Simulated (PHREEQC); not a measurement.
Na3PO4 is added in steps, without added water, to 1 kg of water holding 3 mmol/kgw NH3, 0.095 mmol/kgw K2SiO3 and 0.27 mmol/kgw (CH3)4NCl, at 40 °C. Oxygen is held at 0.21 atm. The system is closed to CO2. The run lets SiO2(a), Halite precipitate or redissolve, and no other solid.

Base run: PHREEQC, ion-association model, wateq4f.dat. Each further column changes one thing. The table gives H4SiO4 (mol/kgw).

```json
[
 {"Na3PO4 added (mol)": "0", "base": "2.70e-5", "5.2e-05 mol/kgw CO2 added": "3.00e-5", "K2SiO3 replaced by H4SiO4 at the same molality": "3.55e-5", "(CH3)4NCl from 0.00027 to 0.00135 mol/kgw": "2.68e-5", "no solid may form": "2.70e-5"},
 {"Na3PO4 added (mol)": "0.00015", "base": "2.18e-5", "5.2e-05 mol/kgw CO2 added": "2.42e-5", "K2SiO3 replaced by H4SiO4 at the same molality": "2.86e-5", "(CH3)4NCl from 0.00027 to 0.00135 mol/kgw": "2.16e-5", "no solid may form": "2.18e-5"},
 {"Na3PO4 added (mol)": "0.0003375", "base": "1.70e-5", "5.2e-05 mol/kgw CO2 added": "1.88e-5", "K2SiO3 replaced by H4SiO4 at the same molality": "2.18e-5", "(CH3)4NCl from 0.00027 to 0.00135 mol/kgw": "1.70e-5", "no solid may form": "1.70e-5"},
 {"Na3PO4 added (mol)": "0.0004875", "base": "1.43e-5", "5.2e-05 mol/kgw CO2 added": "1.57e-5", "K2SiO3 replaced by H4SiO4 at the same molality": "1.79e-5", "(CH3)4NCl from 0.00027 to 0.00135 mol/kgw": "1.43e-5", "no solid may form": "1.43e-5"},
 {"Na3PO4 added (mol)": "0.000675", "base": "1.19e-5", "5.2e-05 mol/kgw CO2 added": "1.29e-5", "K2SiO3 replaced by H4SiO4 at the same molality": "1.44e-5", "(CH3)4NCl from 0.00027 to 0.00135 mol/kgw": "1.19e-5", "no solid may form": "1.19e-5"},
 {"Na3PO4 added (mol)": "0.000825", "base": "1.04e-5", "5.2e-05 mol/kgw CO2 added": "1.13e-5", "K2SiO3 replaced by H4SiO4 at the same molality": "1.24e-5", "(CH3)4NCl from 0.00027 to 0.00135 mol/kgw": "1.04e-5", "no solid may form": "1.04e-5"},
 {"Na3PO4 added (mol)": "0.001012", "base": "9.04e-6", "5.2e-05 mol/kgw CO2 added": "9.68e-6", "K2SiO3 replaced by H4SiO4 at the same molality": "1.05e-5", "(CH3)4NCl from 0.00027 to 0.00135 mol/kgw": "9.04e-6", "no solid may form": "9.04e-6"},
 {"Na3PO4 added (mol)": "0.001162", "base": "8.16e-6", "5.2e-05 mol/kgw CO2 added": "8.69e-6", "K2SiO3 replaced by H4SiO4 at the same molality": "9.34e-6", "(CH3)4NCl from 0.00027 to 0.00135 mol/kgw": "8.16e-6", "no solid may form": "8.16e-6"},
 {"Na3PO4 added (mol)": "0.00135", "base": "7.27e-6", "5.2e-05 mol/kgw CO2 added": "7.70e-6", "K2SiO3 replaced by H4SiO4 at the same molality": "8.21e-6", "(CH3)4NCl from 0.00027 to 0.00135 mol/kgw": "7.28e-6", "no solid may form": "7.27e-6"},
 {"Na3PO4 added (mol)": "0.0015", "base": "6.69e-6", "5.2e-05 mol/kgw CO2 added": "7.06e-6", "K2SiO3 replaced by H4SiO4 at the same molality": "7.48e-6", "(CH3)4NCl from 0.00027 to 0.00135 mol/kgw": "6.70e-6", "no solid may form": "6.69e-6"}
]
```

(CH3)4N+ isn't in the database: it is added as a free cation with an ion size of 4 Å. H3PO4, which wateq4f.dat lacks, is added to it with the constant of phreeqc.dat. Constants without temperature data keep their 25 °C values here. Solids allowed in the column '5.2e-05 mol/kgw CO2 added': SiO2(a), Halite, Nahcolite, Natron.
